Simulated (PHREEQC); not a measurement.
Model water analysis in mg/L, 90 °C, pH 3.69, pe 11.2:

```json
[
 {"constituent": "Na", "mg/L": "2240"},
 {"constituent": "K", "mg/L": "216"},
 {"constituent": "Ca", "mg/L": "315"},
 {"constituent": "Mg", "mg/L": "9.61"},
 {"constituent": "Cl", "mg/L": "901"},
 {"constituent": "S(6) as SO4", "mg/L": "4470"},
 {"constituent": "Br", "mg/L": "58.4"},
 {"constituent": "Zn", "mg/L": "1.1"},
 {"constituent": "Al", "mg/L": "4.29"},
 {"constituent": "Cu(2)", "mg/L": "6"},
 {"constituent": "Cd", "mg/L": "271"}
]
```

Cl is adjusted to close the charge balance.
Valence states are taken as typed.

All values are PHREEQC results (ion-association model, wateq4f.dat), not measurements.

**Question.** Give the saturation index SI = log(IAP/K) of Mirabilite (Na2SO4:10H2O), Chalcanthite (CuSO4:5H2O), Atacamite (Cu2(OH)3Cl), Cu(OH)2 (Cu(OH)2), Epsomite (MgSO4:7H2O), before anything precipitates. Which could form?

**Answer.** Mirabilite -5.76; Chalcanthite -4.45; Atacamite -5.21; Cu(OH)2 -4.13; Epsomite -4.73. All of them are undersaturated. (pH 3.69.)

Constants without temperature data keep their 25 °C values here.
